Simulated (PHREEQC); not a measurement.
Alkaline etch or developer

Dissolve 1.1 mmol/kgw KOH and 0.61 mmol/kgw H4SiO4 at 20 °C. Closed to the air; pH follows from the charge balance.

The numbers come from PHREEQC with the ion-association model, wateq4f.dat.

**Question.** Give the saturation index SI = log(IAP/K) of SiO2(a) (SiO2), Chalcedony (SiO2), Quartz (SiO2), before anything precipitates. Which could form?

**Answer.** SiO2(a) -1.50; Chalcedony -0.64; Quartz -0.20. All of them are undersaturated. (pH 10.89.)
